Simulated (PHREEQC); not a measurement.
Consider water at 35 °C with 17 mmol/kgw NaH2PO4, 0.23 mmol/kgw Na2CO3 and 0.44 mmol/kgw KCl. Closed to the air; pH follows from the charge balance.

The numbers come from PHREEQC with the ion-association model, phreeqc.dat.

- pH = 5.43
- ionic strength = 0.0183 mol/kgw
- specific conductance = 1700 µS/cm
- total alkalinity = 0.460 meq/kg

```
species  molality  activity   log γ
-------  --------  --------  ------
Na+        0.0175    0.0153  -0.058
H2PO4-     0.0165    0.0145  -0.057
Cl-      0.000440  0.000383  -0.060
K+       0.000440  0.000383  -0.061
HPO4-2   0.000434  0.000256  -0.230
CO2      0.000200  0.000201   0.002
HCO3-     3.00e-5   2.64e-5  -0.057
H3PO4     8.90e-6   8.94e-6   0.002
NaHPO4-   8.67e-6   7.61e-6  -0.057
H+        4.18e-6   3.72e-6  -0.050
KHPO4-    2.17e-7   1.91e-7  -0.057
```

This is a speciation only: nothing precipitates in the calculation.
